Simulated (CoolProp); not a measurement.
The fluid at 479.82 K and 1.96 MPa expands adiabatically to 0.15 MPa with isentropic efficiency 0.7. The same conditions are run with several fluids, on thermodynamics alone (safety and materials aside).

Model: reference Helmholtz-energy equation of state of each fluid (acetone: Lemmon 2006; sulfur dioxide: Gao 2016; R11: Jacobsen 1992; R404A: Lemmon 2003; R143a: Lemmon and Jacobsen 2000), in CoolProp. Blends and air are pseudo-pure fits.

| fluid | work (kJ/kg) | final temperature (K) | final density (kg/m³) |
|---|---|---|---|
| acetone | 95.2 | 391.5 | … |
| sulfur dioxide | 84.0 | … | … |
| R11 | 42.1 | 394.3 | … |
| R404A | 64.4 | 413.6 | … |
| R143a | 74.1 | 409.2 | 3.74 |

Problem. Some entries are withheld; supply them.

Solution. 
- acetone, final density (kg/m³): 2.77
- sulfur dioxide, final temperature (K): 340.3
- sulfur dioxide, final density (kg/m³): 3.45
- R11, final density (kg/m³): 6.42
- R404A, final density (kg/m³): 4.29
